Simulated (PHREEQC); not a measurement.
## Copper plating or etch bath: speciation

Solution (25 °C): 0.0022 mol Cu(NO3)2, 0.00063 mol HCl and 0.13 mol H3BO3 per kg of water. Closed to the air; pH follows from the charge balance.

All values are PHREEQC results (ion-association model, wateq4f.dat), not measurements.

### Question
Give the saturation index SI = log(IAP/K) of Tenorite (CuO), Cu(OH)2 (Cu(OH)2), before anything precipitates. Which could form?

### Answer
Tenorite -3.96; Cu(OH)2 -4.98. All of them are undersaturated. (pH 3.23.)
